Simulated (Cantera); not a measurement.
## Reactions in the system B-F-N-O

Standard-state values (1 bar) from the NASA 1993 polynomials, evaluated with Cantera. Values are per mole of reaction as written; species without (g) are pure solids or liquids, kept so even where they would boil at 1 bar.

2 N2O(g) + 6 F2(g) + 2 B = 4 NF3(g) + B2O2(g)

| T (K) | ΔH° (kJ) | ΔS° (J/K) | ΔG° (kJ) | log10 K | condensed phases |
|---|---|---|---|---|---|
| 1473 | -1133.4 | -370.9 | -587.1 | 20.82 | B(s) |
| 1673 | -1130.6 | -369.1 | -513.1 | 16.02 | B(s) |
| 1873 | -1127.8 | -367.5 | -439.5 | 12.26 | B(s) |
| 2073 | -1125.0 | -366.1 | -366.1 | 9.22 | B(s) |
| 2273 | -1122.0 | -364.7 | -293.0 | 6.73 | B(s) |
| 2473 | -1219.5 | -406.2 | -215.0 | 4.54 | B(l) |
